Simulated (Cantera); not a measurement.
# Silicon carbide growth: CH3SiCl3 + C3H8 + H2 + C2H4

Charge: 1 mol CH3SiCl3, 0.43 mol C3H8, 1800 mol H2, a varied amount of C2H4, at 0.110 bar.

Method: chemical equilibrium by Gibbs-energy minimisation in Cantera with the NASA 1993 tables (ideal gas, pure condensed phases). Candidate condensed phases: C, C6H6, C7H8, C8H18, Si, SiC; 109 gas species. The feed counts by its element totals alone. The tables' values for SiCl3 are old estimates. Equilibrium is a limit: real reactors are often held back by kinetics, nucleation or transport.

Stable condensed phases:

```
T in K \ n(C2H4) in mol
         0.16 0.22 0.28 0.35 0.41 0.47 0.53  0.6 0.66 0.72 0.79 0.85 0.91
   2425     A    A    A    A    A    A    A    A    A    A    A    A    A
   2375     A    A    A    A    A    A    A    A    A    A    A    A    A
   2325     A    A    A    A    A    A    A    A    A    A    A    A    A
   2275     A    A    A    A    A    A    A    A    A    A    A    A    A
   2225     A    A    A    A    A    A    A    A    A    A    A    A    A
   2175     A    A    A    A    A    A    A    A    A    A    B    B    B
   2125     B    B    B    B    B    B    B    B    B    B    B    B    B
   2075     B    B    B    B    B    B    B    B    B    B    B    B    B
   2025     B    B    B    B    B    B    B    B    B    B    B    B    B
   1975     B    B    B    B    B    B    B    C    C    C    C    C    C
   1925     B    B    C    C    C    C    C    C    C    C    C    C    C
   1875     C    C    C    C    C    C    C    C    C    C    C    C    C
   1825     C    C    C    C    C    C    C    C    C    C    C    C    C
```

A: gas only; B: SiC; C: C + SiC.
